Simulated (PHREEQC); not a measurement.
Part of a PHREEQC output (ion-association model, phreeqc.dat) (species under 1e-09 mol/kgw left out):

```
Initial solution 1.

-----------------------------Solution composition------------------------------

	Elements           Molality       Moles

	B                 4.500e-04   4.500e-04
	C(4)              1.338e-03   1.338e-03  Equilibrium with CO2(g)
	F                 5.634e-01   5.634e-01
	N(-3)             2.800e-01   2.800e-01
	Si                2.700e-04   2.700e-04

----------------------------Description of solution----------------------------

                                       pH  =   3.344      Charge balance
                                       pe  =   4.000
    Specific Conductance (µS/cm,  70°C)  = 49313
                        Density (g/cm³)  =   0.98392
                               Volume (L)  =   1.03272
                        Activity of water  =   0.988
                 Ionic strength (mol/kgw)  =   2.809e-01
                       Mass of water (kg)  =   1.000e+00
                 Total alkalinity (eq/kg)  =  -2.834e-01
                       Total CO2 (mol/kg)  =   1.338e-03
                       Temperature (°C)  =  70.00
                  Electrical balance (eq)  =  -1.407e-16
 Percent error, 100*(Cat-|An|)/(Cat+|An|)  =  -0.00
                               Iterations  =  14
                                  Total H  = 1.124134e+02
                                  Total O  = 5.550890e+01

----------------------------Distribution of species----------------------------

                                               Log       Log       Log    mole V
   Species          Molality    Activity  Molality  Activity     Gamma  cm³/mol

   H+              5.883e-04   4.529e-04    -3.230    -3.344    -0.114      0.00
   H2O             5.551e+01   9.876e-01     1.744    -0.005     0.000     18.43
B             4.500e-04
   BF4-            4.476e-04   3.196e-04    -3.349    -3.495    -0.146     (0)
   BF3OH-          2.342e-06   1.672e-06    -5.630    -5.777    -0.146     (0)
   BF2(OH)2-       8.847e-08   6.317e-08    -7.053    -7.199    -0.146     (0)
C(4)          1.338e-03
   CO2             1.336e-03   1.425e-03    -2.874    -2.846     0.028     36.77
   HCO3-           2.161e-06   1.527e-06    -5.665    -5.816    -0.151     26.89
   (CO2)2          1.104e-07   1.178e-07    -6.957    -6.929     0.028     73.54
F             5.634e-01
   HF              1.646e-01   1.756e-01    -0.784    -0.756     0.028     13.74
   F-              1.638e-01   1.077e-01    -0.786    -0.968    -0.182     -1.46
   HF2-            1.158e-01   8.271e-02    -0.936    -1.082    -0.146     23.21
   BF4-            4.476e-04   3.196e-04    -3.349    -3.495    -0.146     (0)
   SiF6-2          2.700e-04   6.394e-05    -3.569    -4.194    -0.626     45.40
   BF3OH-          2.342e-06   1.672e-06    -5.630    -5.777    -0.146     (0)
   BF2(OH)2-       8.847e-08   6.317e-08    -7.053    -7.199    -0.146     (0)
N(-3)         2.800e-01
   NH4+            2.800e-01   1.748e-01    -0.553    -0.757    -0.205     18.56
   NH3             3.209e-06   3.423e-06    -5.494    -5.466     0.028     24.63
Si            2.700e-04
   SiF6-2          2.700e-04   6.394e-05    -3.569    -4.194    -0.626     45.40

------------------------------Saturation indices-------------------------------

  Phase               SI** log IAP   log K(343 K,   1 atm)

  Chalcedony      -10.54    -13.64   -3.10  SiO2
  CO2(g)           -1.00     -2.85   -1.85  CO2	 Pressure   0.1 atm, phi 1.000
  H2(g)           -14.87    -18.01   -3.14  H2
  H2O(g)           -0.52     -0.01    0.51  H2O
  NH3(g)           -6.47     -5.47    1.00  NH3
  O2(g)           -40.67    -43.76   -3.09  O2
  Quartz          -10.23    -13.64   -3.40  SiO2
  SiO2(a)         -11.25    -13.64   -2.39  SiO2

**For a gas, SI = log10(fugacity). Fugacity = pressure * phi / 1 atm.
  For ideal gases, phi = 1.
```

Problem. What share of the F does its main species hold, and what mean charge does dissolved F carry?

Solution. HF2- holds 41 % of the F; over all its species the charge per F is -0.50.

No solid was allowed to form. Away from 25 °C the constants follow the database's enthalpies or fits; those with neither stay at their 25 °C values. SiF6-2 is the database's only silicon fluoride. Real BF4- forms and hydrolyses slowly; the run takes it at equilibrium. Rows of some solids may be left out of the saturation table. The pe isn't typed and stays at its default of 4, so the indices of metals, sulfur and redox gases mean little. The printed conductance leaves out ions that have no diffusion coefficient in the database. Solids whose constants lack an enthalpy keep their 25 °C log K in the table.
